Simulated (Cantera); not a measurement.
Thermodynamics of hydrogen reduction and annealing atmospheres, feed Al2O3 + H2 + N2

Charge: 1 mol Al2O3, 2200 mol H2, a varied amount of N2, held at 340 Pa.

Equilibrium computed with Cantera from the NASA thermochemical tables; the gas is ideal and each condensed phase is pure. Candidate condensed phases: Al, AlN, Al2O3, H2O; 35 gas species. Mutual solubility and eutectic melting of coexisting phases are not modelled. Equilibrium is a limit: real reactors are often held back by kinetics, nucleation or transport.

**Question.** Map the stable condensed phases over T = 1200, 1250, 1300, 1350, 1400, 1450, 1500, 1550, 1600, 1650, 1700, 1750, 1800, 1850 K and n(N2) in mol = 1.9, 4.2, 6.4, 8.7, 11, 13, 16, 18.

**Answer.** 
```
T in K \ n(N2) in mol
         1.9 4.2 6.4 8.7  11  13  16  18
   1850    A   A   A   A   A   A   A   A
   1800    A   A   A   A   A   A   A   A
   1750    A   A   A   A   A   A   A   A
   1700    A   A   A   A   A   A   A   A
   1650    A   A   A   A   A   A   A   A
   1600    A   A   A   A   A   A   A   A
   1550    A   A   A   A   A   A   A   A
   1500    A   A   A   A   A   A   A   A
   1450    A   A   A   A   A   A   A   A
   1400    A   A   A   A   B   B   B   B
   1350    A   B   B   B   B   B   B   B
   1300    A   B   B   B   B   B   B   B
   1250    A   A   A   A   B   B   B   B
   1200    A   A   A   A   A   A   A   A
```
A: Al2O3; B: AlN + Al2O3.
